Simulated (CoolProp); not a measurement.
A single-stage vapour-compression cycle with the fluid: evaporating at 250.15 K (dew point), condensing at 293.15 K (bubble point), superheat 2 K, subcooling 5 K, compressor efficiency 0.65, no pressure losses. The same conditions are run with several fluids, on thermodynamics alone (safety and materials aside).

Model: reference Helmholtz-energy equation of state of each fluid (CH2F2 (R32): Tillner-Roth 1997; R410A: Lemmon 2003; 1-butene: Lemmon 2005; fluoroethane (R161): Wu 2012; R227EA: Lemmon 2016; R11: Jacobsen 1992), in CoolProp. Blends and air are pseudo-pure fits.

```tsv
fluid	cooling COP	pressure ratio	discharge temperature (K)	refrigerating effect (kJ/kg)	volumetric capacity (kJ/m³)
CH2F2 (R32)	?	4.08	364.5	284	2810
R410A	3.13	?	337.2	191	?
1-butene	3.35	5.07	322.0	327	452
fluoroethane (R161)	?	4.25	?	330	1510
R227EA	3.09	5.17	?	94.0	597
R11	3.43	?	338.5	?	148
```

### Question
Complete the blanks.

### Answer

- CH2F2 (R32), cooling COP: 3.15
- R410A, pressure ratio: 4.06
- R410A, volumetric capacity (kJ/m³): 2610
- fluoroethane (R161), cooling COP: 3.27
- fluoroethane (R161), discharge temperature (K): 341.3
- R227EA, discharge temperature (K): 298.0
- R11, pressure ratio: 6.59
- R11, refrigerating effect (kJ/kg): 166
